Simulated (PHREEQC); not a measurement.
**Reverse-osmosis reject: an equilibrium model**

A made-up water analysis in mmol/kgw, 25 °C, pH 6.26: Na 54.7; K 8.72; Ca 2.19; Mg 7.74; Cl 73.6; S(6) 4.49; Alkalinity (meq/kgw) 0.129; B 0.0114; Si 0.0463; Ba 0.02.

Cl is adjusted to close the charge balance.
Valence states are taken as typed.

All values are PHREEQC results (Pitzer model, pitzer.dat), not measurements.

This is a speciation only: nothing precipitates in the calculation.

Task: Predict the specific conductance, density, osmotic coefficient.

Result: specific conductance 8800 µS/cm; density 1.001 g/cm³; osmotic coefficient 0.911.

Task: In which forms is C present?

Result: HCO3- 50 %, CO2 50 % of the C.

Examples of supersaturated solids here: Barite. Others may be too.
